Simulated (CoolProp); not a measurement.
A single-stage vapour-compression cycle with the fluid: evaporating at 223.15 K (dew point), condensing at 282.15 K (bubble point), superheat 10 K, subcooling 2 K, compressor efficiency 0.85, no pressure losses. The same conditions are run with several fluids, on thermodynamics alone (safety and materials aside).

Model: reference Helmholtz-energy equation of state of each fluid (R404A: Lemmon 2003; R1234yf: Lemmon 2022; R13: Platzer 1990; isobutane: Bücker 2006; R22: Kamei 1995; R125: Lemmon 2005), in CoolProp. The equations of Platzer and Polt are older, rougher fits. Blends and air are pseudo-pure fits.

```
fluid      cooling COP  pressure ratio  discharge temperature (K)  refrigerating effect (kJ/kg)  volumetric capacity (kJ/m³)
---------  -----------  --------------  -------------------------  ----------------------------  ---------------------------
R404A       (withheld)            9.91                      313.7                           135                          572
R1234yf           2.46            11.4                 (withheld)                           128                          286
R13               2.02            5.88                      316.3                    (withheld)                         1890
isobutane         2.59            12.7                      309.0                           286                   (withheld)
R22               2.53            10.2                      351.9                    (withheld)                          533
R125              2.34            9.57                 (withheld)                    (withheld)                          617
```

Complete the blanks.


- R404A, cooling COP: 2.37
- R1234yf, discharge temperature (K): 303.0
- R13, refrigerating effect (kJ/kg): 76.1
- isobutane, volumetric capacity (kJ/m³): 145
- R22, refrigerating effect (kJ/kg): 181
- R125, discharge temperature (K): 304.8
- R125, refrigerating effect (kJ/kg): 104
